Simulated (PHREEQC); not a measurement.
Part of a PHREEQC output (ion-association model, phreeqc.dat) (species under 1e-09 mol/kgw left out):

```
Initial solution 1.

-----------------------------Solution composition------------------------------

	Elements           Molality       Moles

	Al                1.700e-02   1.700e-02
	Cl                5.100e-02   5.100e-02

----------------------------Description of solution----------------------------

                                       pH  =   3.595      Charge balance
                                       pe  =   4.000
    Specific Conductance (µS/cm,  25°C)  = 5149
                        Density (g/cm³)  =   0.99907
                               Volume (L)  =   1.00321
                        Activity of water  =   0.999
                 Ionic strength (mol/kgw)  =   1.014e-01
                       Mass of water (kg)  =   1.000e+00
                 Total alkalinity (eq/kg)  =   3.346e-11
                       Temperature (°C)  =  25.00
                  Electrical balance (eq)  =   3.601e-10
 Percent error, 100*(Cat-|An|)/(Cat+|An|)  =   0.00
                               Iterations  =  11
                                  Total H  = 1.110131e+02
                                  Total O  = 5.550653e+01

----------------------------Distribution of species----------------------------

                                               Log       Log       Log    mole V
   Species          Molality    Activity  Molality  Activity     Gamma  cm³/mol

   H+              3.083e-04   2.543e-04    -3.511    -3.595    -0.084      0.00
   H2O             5.551e+01   9.988e-01     1.744    -0.001     0.000     18.07
Al            1.700e-02
   Al+3            1.670e-02   2.950e-03    -1.777    -2.530    -0.753    -41.10
   AlOH+2          2.993e-04   1.151e-04    -3.524    -3.939    -0.415    -27.11
   Al(OH)2+        4.499e-06   3.543e-06    -5.347    -5.451    -0.104     (0)
   Al(OH)3         2.003e-09   2.050e-09    -8.698    -8.688     0.010     (0)
Cl            5.100e-02
   Cl-             5.100e-02   3.905e-02    -1.292    -1.408    -0.116     18.34

------------------------------Saturation indices-------------------------------

  Phase               SI** log IAP   log K(298 K,   1 atm)

  Al(OH)3(a)       -2.55      8.25   10.80  Al(OH)3
  Gibbsite          0.14      8.25    8.11  Al(OH)3
  H2(g)           -15.24    -18.34   -3.10  H2
  H2O(g)           -1.50     -0.00    1.50  H2O
  O2(g)           -52.81    -55.70   -2.89  O2

**For a gas, SI = log10(fugacity). Fugacity = pressure * phi / 1 atm.
  For ideal gases, phi = 1.
```

Task: What share of the Al does its main species hold, and what mean charge does dissolved Al carry?

Result: Al+3 holds 98 % of the Al; over all its species the charge per Al is 2.98.

Precipitation was switched off in this run. The solution is supersaturated, for example in Gibbsite (slow to form), so a real one may precipitate; this is no full list. Rows of some solids may be left out of the saturation table. The pe isn't typed and stays at its default of 4, so the indices of metals, sulfur and redox gases mean little.
